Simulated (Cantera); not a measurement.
Thermodynamics of titanium nitride, carbide and oxide coatings, feed Ti(NMe2)4 + C3H8 + N2

Input: 1 mol Ti(NMe2)4, 0.73 mol C3H8, 1.3 mol N2.

Cantera equilibrium calculation (NASA polynomials, part measured and part estimated; ideal gas, pure solids and liquids). Candidate condensed phases: C, C6H6, C7H8, C8H18, Ti, TiC, TiN; 93 gas species. The feed counts by its element totals alone. Mutual solubility and eutectic melting of coexisting phases are not modelled. TiN, TiC: taken at fixed stoichiometry. Condensed phases not in the tables: solid solutions among these carbides, nitrides and lower oxides. Equilibrium is a limit: real reactors are often held back by kinetics, nucleation or transport.

Stable condensed phases:

```
T in K \ P in Pa
             10     25     63    160    400   1000   2500   6300  16000  40000 100000
   1923       A      A      A      A      A      A      A      A      A      A      A
   1823       A      A      A      A      A      A      A      A      A      A      A
   1723       A      A      A      A      A      A      A      A      A      A      B
   1623       A      A      A      A      A      A      A      A      A      C      C
   1523       A      A      A      A      A      A      A      A      C      C      C
   1423       A      A      A      A      A      A      C      C      C      C      C
   1323       A      A      A      A      C      C      C      C      C      C      C
   1223       A      C      C      C      C      C      C      C      C      C      C
   1123       C      C      C      C      C      C      C      C      C      C      C
```

A: C + TiC; B: C + TiC + TiN; C: C + TiN.
